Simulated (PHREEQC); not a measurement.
Model water analysis in mg/kgw, 60 °C, pH 6.33:

```tsv
constituent	mg/kgw
Na	3700
K	161
Ca	0.675
Mg	478
Cl	4710
S(6) as SO4	3440
Alkalinity as HCO3	0.00408
Sr	349
Fe(2)	1.22
Mn(2)	56.6
Br	2.23
```

Valence states are taken as typed.

The numbers come from PHREEQC with the ion-association model, phreeqc.dat.

**Question.** The ionic strength comes out as 0.218 mol/kgw. What activity coefficients do Br-, Cl-, Ca+2, Sr+2, KSO4- get?

**Answer.** Br- 0.67, Cl- 0.69, Ca+2 0.29, Sr+2 0.29, KSO4- 0.73.

No solid was allowed to form. Saturation is exceeded, for instance for Celestite; the values hold only as long as no solid forms. Complexes and solids missing from the database can't appear. At this temperature some constants are extrapolated from 25 °C, and those without enthalpy data are left unchanged.
